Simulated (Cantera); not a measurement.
## Thermodynamics of silicon oxide and oxynitride deposition, feed HMDSO + CO2 + H2 + N2O

Input: 1 mol HMDSO, 0.97 mol CO2, 0.36 mol H2, 1.8 mol N2O.

These are equilibrium values from Cantera (NASA tables, ideal gas, pure condensed phases), not measurements of a reactor. Candidate condensed phases: C, C6H6, C7H8, C8H18, H2O, Si, SiC, SiO2, Si2N2O, Si3N4; 151 gas species. The feed counts by its element totals alone. Mutual solubility and eutectic melting of coexisting phases are not modelled. The tables hold silica as quartz up to 1696 K and as liquid above; real silica turns to tridymite and cristobalite and melts near 1996 K. Rates play no part.

Stable condensed phases:

```
T in K \ P in Pa
              5     15     45    140    410   1200   3700  11000  33000 100000
   1400       A      A      A      B      C      C      C      C      D      D
   1325       A      A      C      C      C      C      D      D      D      E
   1250       B      C      C      C      C      D      D      D      E      E
   1175       C      C      C      C      D      D      E      E      E      E
   1100       C      C      D      D      E      E      E      E      E      E
   1025       D      D      E      E      E      E      E      E      E      E
    950       E      E      E      E      E      E      E      E      E      E
    875       E      E      E      E      E      E      E      E      E      E
    800       E      E      E      E      E      E      E      E      E      E
    725       E      E      E      E      E      E      E      E      E      E
```

A: C + SiC; B: C + SiC + Si2N2O; C: C + Si2N2O; D: C + SiO2 + Si2N2O; E: C + SiO2.
